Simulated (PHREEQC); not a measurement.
PHREEQC input (ion-association model, wateq4f.dat):

```
SOLUTION 1
  temp 25
  units mol/kgw
  pH 7 charge
  C(4) 0.26
  N(-3) 1.66
  Br 1.4
END
```

Output (species under 1e-08 mol/kgw left out):

```
Initial solution 1.

-----------------------------Solution composition------------------------------

	Elements           Molality       Moles

	Br                1.400e+00   1.400e+00
	C(4)              2.600e-01   2.600e-01
	N(-3)             1.660e+00   1.660e+00

----------------------------Description of solution----------------------------

                                       pH  =   7.220      Charge balance
                                       pe  =   4.000
                        Activity of water  =   0.944
                 Ionic strength (mol/kgw)  =   1.646e+00
                       Mass of water (kg)  =   1.000e+00
                 Total alkalinity (eq/kg)  =   2.600e-01
                       Total CO2 (mol/kg)  =   2.600e-01
                       Temperature (°C)  =  25.00
                  Electrical balance (eq)  =   9.103e-11
 Percent error, 100*(Cat-|An|)/(Cat+|An|)  =   0.00
                               Iterations  =   4
                                  Total H  = 1.178822e+02
                                  Total O  = 5.627108e+01

----------------------------Distribution of species----------------------------

                                               Log       Log       Log    mole V
   Species          Molality    Activity  Molality  Activity     Gamma  cm³/mol

   OH-             2.884e-07   1.569e-07    -6.540    -6.804    -0.264     (0)
   H+              8.245e-08   6.021e-08    -7.084    -7.220    -0.137      0.00
   H2O             5.551e+01   9.436e-01     1.744    -0.025     0.000     18.07
Br            1.400e+00
   Br-             1.400e+00   1.292e+00     0.146     0.111    -0.035     (0)
C(4)          2.600e-01
   HCO3-           2.441e-01   1.541e-01    -0.612    -0.812    -0.200     (0)
   CO2             1.513e-02   2.211e-02    -1.820    -1.655     0.165     (0)
   CO3-2           7.557e-04   1.200e-04    -3.122    -3.921    -0.799     (0)
N(-3)         1.660e+00
   NH4+            1.646e+00   1.519e+00     0.216     0.182    -0.035     (0)
   NH3             1.438e-02   1.438e-02    -1.842    -1.842     0.000     (0)

------------------------------Saturation indices-------------------------------

  Phase               SI** log IAP   log K(298 K,   1 atm)

  CO2(g)           -0.19     -1.66   -1.47  CO2
  H2(g)           -22.44    -25.59   -3.15  H2
  H2O(g)           -1.54     -0.03    1.51  H2O
  NH3(g)           -3.61     -1.84    1.77  NH3
  O2(g)           -38.36    -41.25   -2.89  O2

**For a gas, SI = log10(fugacity). Fugacity = pressure * phi / 1 atm.
  For ideal gases, phi = 1.
```

Precipitation was switched off in this run. Caution: at this ionic strength the ion-association model is outside its range; a Pitzer model would be the better tool where its parameters exist. Carbamate, which ammonia and carbonate form, is missing from the database. Rows of some solids may be left out of the saturation table. The pe isn't typed and stays at its default of 4, so the indices of metals, sulfur and redox gases mean little.
